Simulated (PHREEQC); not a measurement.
PHREEQC input (ion-association model, phreeqc.dat):

```
SOLUTION 1
  temp 25
  units mol/kgw
  pH 7 charge
  C(4) 0.062
  K 0.062
  Na 0.0032
END
```

Output (species under 1e-12 mol/kgw left out):

```
Initial solution 1.

-----------------------------Solution composition------------------------------

	Elements           Molality       Moles

	C(4)              6.200e-02   6.200e-02
	K                 6.200e-02   6.200e-02
	Na                3.200e-03   3.200e-03

----------------------------Description of solution----------------------------

                                       pH  =   8.804      Charge balance
                                       pe  =   4.000
    Specific Conductance (µS/cm,  25°C)  = 6590
                        Density (g/cm³)  =   1.00128
                               Volume (L)  =   1.00499
                        Activity of water  =   0.998
                 Ionic strength (mol/kgw)  =   6.833e-02
                       Mass of water (kg)  =   1.000e+00
                 Total alkalinity (eq/kg)  =   6.520e-02
                       Total CO2 (mol/kg)  =   6.200e-02
                       Temperature (°C)  =  25.00
                  Electrical balance (eq)  =  -7.667e-13
 Percent error, 100*(Cat-|An|)/(Cat+|An|)  =  -0.00
                               Iterations  =   6
                                  Total H  = 1.110709e+02
                                  Total O  = 5.569206e+01

----------------------------Distribution of species----------------------------

                                               Log       Log       Log    mole V
   Species          Molality    Activity  Molality  Activity     Gamma  cm³/mol

   OH-             8.151e-06   6.437e-06    -5.089    -5.191    -0.103     -3.82
   H+              1.866e-09   1.569e-09    -8.729    -8.804    -0.075      0.00
   H2O             5.551e+01   9.978e-01     1.744    -0.001     0.000     18.07
C(4)          6.200e-02
   HCO3-           5.841e-02   4.736e-02    -1.233    -1.325    -0.091     25.06
   CO3-2           3.276e-03   1.416e-03    -2.485    -2.849    -0.364     -4.37
   CO2             1.648e-04   1.674e-04    -3.783    -3.776     0.007     34.43
   NaCO3-          8.091e-05   6.498e-05    -4.092    -4.187    -0.095     -0.50
   NaHCO3          6.463e-05   6.565e-05    -4.190    -4.183     0.007      1.80
   (CO2)2          5.065e-10   5.146e-10    -9.295    -9.289     0.007     68.87
K             6.200e-02
   K+              6.200e-02   4.908e-02    -1.208    -1.309    -0.101      9.20
Na            3.200e-03
   Na+             3.054e-03   2.465e-03    -2.515    -2.608    -0.093     -1.16
   NaCO3-          8.091e-05   6.498e-05    -4.092    -4.187    -0.095     -0.50
   NaHCO3          6.463e-05   6.565e-05    -4.190    -4.183     0.007      1.80

------------------------------Saturation indices-------------------------------

  Phase               SI** log IAP   log K(298 K,   1 atm)

  CO2(g)           -2.31     -3.78   -1.47  CO2
  H2(g)           -25.66    -28.76   -3.10  H2
  H2O(g)           -1.50     -0.00    1.50  H2O
  O2(g)           -31.97    -34.86   -2.89  O2

**For a gas, SI = log10(fugacity). Fugacity = pressure * phi / 1 atm.
  For ideal gases, phi = 1.
```

Precipitation was switched off in this run. Rows of some solids may be left out of the saturation table. The pe isn't typed and stays at its default of 4, so the indices of metals, sulfur and redox gases mean little.
